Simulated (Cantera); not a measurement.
A perfectly stirred reactor is fed with 6.37 % C2H4, 19.7 % O2, 73.9 % N2, equivalence ratio 0.97, at 7500 Torr; it is adiabatic with a 525 K inlet, and is followed from long to short residence time, starting on the burning branch (τ in s: 0.025, 0.013, 0.0069, 0.0036, 0.0019, 0.001, 0.00053, 0.00028, 0.00015, 7.7e-05).

Model: GRI-Mech 3.0 (53 species, 325 reactions), integrated in Cantera. GRI-Mech 3.0 was tuned for natural gas; its chemistry of ethylene as a main component is partial and can be far from experiment.

Question: Predict: blow-out, bracketed by the residence times tried; x(C2H4) at τ = 25.0 ms; x(O2) at τ = 25.0 ms; x(NO) at τ = 25.0 ms; x(CH2CO) at τ = 25.0 ms; x(HCN) at τ = 25.0 ms; x(C2H4) at τ = 1.00 ms; x(O2) at τ = 1.00 ms; x(NO) at τ = 1.00 ms; x(CH2CO) at τ = 1.00 ms; x(HCN) at τ = 1.00 ms.

Answer: 
```json
{
 "blow_out_bracketed_by_the_residence_times_tried": "burning at 77.0 µs, the shortest tried",
 "x(C2H4) at τ = 25.0 ms": "4.29e-7",
 "x(O2) at τ = 25.0 ms": "0.0109",
 "x(NO) at τ = 25.0 ms": "0.00455",
 "x(CH2CO) at τ = 25.0 ms": "7.20e-8",
 "x(HCN) at τ = 25.0 ms": "2.23e-7",
 "x(C2H4) at τ = 1.00 ms": "8.91e-6",
 "x(O2) at τ = 1.00 ms": "0.0141",
 "x(NO) at τ = 1.00 ms": "0.00162",
 "x(CH2CO) at τ = 1.00 ms": "1.86e-6",
 "x(HCN) at τ = 1.00 ms": "1.60e-6"
}
```
